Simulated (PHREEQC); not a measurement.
Part of a PHREEQC output (ion-association model, phreeqc.dat) (species under 1e-09 mol/kgw left out):

```
Initial solution 1.

-----------------------------Solution composition------------------------------

	Elements           Molality       Moles

	C(4)              1.500e-01   1.500e-01
	Na                3.001e-01   3.001e-01
	Si                6.800e-05   6.800e-05
	Tma               8.200e-03   8.200e-03

----------------------------Description of solution----------------------------

                                       pH  =  11.953      Charge balance
                                       pe  =   4.000
    Specific Conductance (µS/cm,  20°C)  = 15690
                        Density (g/cm³)  =   1.01536
                               Volume (L)  =   1.00129
                        Activity of water  =   0.993
                 Ionic strength (mol/kgw)  =   3.173e-01
                       Mass of water (kg)  =   1.000e+00
                 Total alkalinity (eq/kg)  =   3.083e-01
                       Total CO2 (mol/kg)  =   1.500e-01
                       Temperature (°C)  =  20.00
                  Electrical balance (eq)  =  -2.958e-11
 Percent error, 100*(Cat-|An|)/(Cat+|An|)  =  -0.00
                               Iterations  =  10
                                  Total H  = 1.110226e+02
                                  Total O  = 5.596558e+01

----------------------------Distribution of species----------------------------

                                               Log       Log       Log    mole V
   Species          Molality    Activity  Molality  Activity     Gamma  cm³/mol

   OH-             9.093e-03   6.104e-03    -2.041    -2.214    -0.173     -3.51
   H2O             5.551e+01   9.932e-01     1.744    -0.003     0.000     18.05
C(4)          1.500e-01
   CO3-2           7.911e-02   2.126e-02    -1.102    -1.673    -0.571     -3.58
   NaCO3-          7.006e-02   5.145e-02    -1.155    -1.289    -0.134      0.39
   HCO3-           7.809e-04   5.622e-04    -3.107    -3.250    -0.143     25.53
   NaHCO3          5.081e-05   5.466e-05    -4.294    -4.262     0.032      1.80
   CO2             1.412e-09   1.519e-09    -8.850    -8.818     0.032     34.19
Na            3.001e-01
   Na+             2.300e-01   1.680e-01    -0.638    -0.775    -0.136     -1.05
   NaCO3-          7.006e-02   5.145e-02    -1.155    -1.289    -0.134      0.39
   NaHCO3          5.081e-05   5.466e-05    -4.294    -4.262     0.032      1.80
Si            6.800e-05
   H3SiO4-         6.087e-05   4.173e-05    -4.216    -4.380    -0.164     28.31
   H2SiO4-2        6.782e-06   1.822e-06    -5.169    -5.739    -0.571     (0)
   H4SiO4          3.507e-07   3.773e-07    -6.455    -6.423     0.032     52.53
Tma           8.200e-03
   Tma+            8.200e-03   5.622e-03    -2.086    -2.250    -0.164     (0)

------------------------------Saturation indices-------------------------------

  Phase               SI** log IAP   log K(293 K,   1 atm)

  Chalcedony       -2.81     -6.42   -3.61  SiO2
  CO2(g)           -7.41     -8.82   -1.41  CO2
  H2(g)           -31.95    -35.03   -3.09  H2
  H2O(g)           -1.64     -0.00    1.63  H2O
  O2(g)           -21.10    -23.96   -2.85  O2
  Quartz           -2.36     -6.42   -4.06  SiO2
  SiO2(a)          -3.66     -6.42   -2.75  SiO2

**For a gas, SI = log10(fugacity). Fugacity = pressure * phi / 1 atm.
  For ideal gases, phi = 1.
```

Q: What share of the C does its main species hold, and what mean charge does dissolved C carry?

A: CO3-2 holds 53 % of the C; over all its species the charge per C is -1.53.

No solid was allowed to form. Complexes and solids missing from the database can't appear. (CH3)4N+ isn't in the database: it is added as a free cation with an ion size of 4 Å. Rows of some solids may be left out of the saturation table. The pe isn't typed and stays at its default of 4, so the indices of metals, sulfur and redox gases mean little.
